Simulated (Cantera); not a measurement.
A closed system holds: 1 mol SiO2, 0.0082 mol C, 0.22 mol N2.

Cantera equilibrium calculation (NASA polynomials, part measured and part estimated; ideal gas, pure solids and liquids). Candidate condensed phases: C, Si, SiC, SiO2, Si2N2O, Si3N4; 34 gas species. Mutual solubility and eutectic melting of coexisting phases are not modelled. The tables hold silica as quartz up to 1696 K and as liquid above; real silica turns to tridymite and cristobalite and melts near 1996 K. The numbers say what is thermodynamically allowed, not how fast it happens.

Stable condensed phases, one row left out:

```
T in K \ P in Pa
               1       4      16      63     250    1000    4000   16000   63000  250000 1000000
   1748        A       A       A       A       A       A       A       B       B       B       B
   1723        A       A       A       A       A       A       B       B       B       B       B
   1698        A       A       A       A       A       A       B       B       B       B       B
   1673        A       A       A       A       A       A       B       B       B       B       B
   1648        A       A       A       A       A       A       B       B       B       B       B
   1623        A       A       A       A       A       B       B       B       B       B       B
   1598        A       A       A       A       A       B       B       B       B       B       B
   1548        A       A       A       A       B       B       B       B       B       B       B
   1523        A       A       A       A       B       B       B       B       B       B       B
```

A: SiO2; B: SiO2 + Si2N2O.

Problem. Give the row for 1573 K.

Solution. 1: SiO2; 4: SiO2; 16: SiO2; 63: SiO2; 250: SiO2; 1000: SiO2 + Si2N2O; 4000: SiO2 + Si2N2O; 16000: SiO2 + Si2N2O; 63000: SiO2 + Si2N2O; 250000: SiO2 + Si2N2O; 1000000: SiO2 + Si2N2O.
